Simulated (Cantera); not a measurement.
Feed: 1 mol SiO2, 29 mol H2.

Method: chemical equilibrium by Gibbs-energy minimisation in Cantera with the NASA 1993 tables (ideal gas, pure condensed phases). Candidate condensed phases: H2O, Si, SiO2; 18 gas species. The tables hold silica as quartz up to 1696 K and as liquid above; real silica turns to tridymite and cristobalite and melts near 1996 K. The numbers say what is thermodynamically allowed, not how fast it happens.

Problem. What condenses at these points (T in K, P in Pa): (1375, 1000000); (1375, 1700); (1875, 130); (1525, 1000000); (1325, 36)?

Solution. 
| T (K) | P in Pa | condensed phases | Si condensed (%) |
|---|---|---|---|
| 1375 | 1000000 | SiO2 | 100.0 |
| 1375 | 1700 | SiO2 | 99.9 |
| 1875 | 130 | gas only | 0.0 |
| 1525 | 1000000 | SiO2 | 99.9 |
| 1325 | 36 | SiO2 | 99.6 |
